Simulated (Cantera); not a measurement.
## Counterflow diffusion flame

A counterflow diffusion flame at 0.760 bar, nozzles 20 mm apart: fuel side C2H4 : N2 = 1 : 0.31 (molar parts) at 350 K, oxidiser side O2 : N2 = 0.24 : 0.76 (molar parts) at 575 K, fuel mass flux 1 times the oxidiser's; mixture-averaged transport, no radiation.

Computed with Cantera and GRI-Mech 3.0 (53 species, 325 reactions). GRI-Mech 3.0 was tuned for natural gas; its chemistry of ethylene as a main component is partial and can be far from experiment. GRI-Mech 3.0 has no aromatics or soot, which form on the fuel side of real flames. The maximum strain rate includes the flame's own expansion and is several times the mean.

```tsv
oxidiser flux (kg/m²/s)	max strain (1/s)	mean strain (1/s)	T max (K)	peak x OH	peak x H	peak x NO	peak x CO	peak x C2H2
0.19	211	33.6	2317	0.0121	0.00706	0.000605	0.123	0.0900
0.27	290	47.7	2300	0.0120	0.00746	0.000565	0.121	0.0894
0.39	405	69.0	2286	0.0120	0.00790	0.000531	0.118	0.0890
0.56	563	99.0	2268	0.0118	0.00830	0.000494	0.116	0.0883
0.79	773	140	2251	0.0117	0.00870	0.000457	0.114	0.0875
1.1	1050	195	2234	0.0115	0.00905	0.000417	0.112	0.0866
1.6	1480	283	2210	0.0111	0.00939	0.000364	0.111	0.0850
2.3	2060	407	2181	0.0107	0.00963	0.000307	0.109	0.0826
```
x: mole fraction; the columns are a selection and need not sum to one.
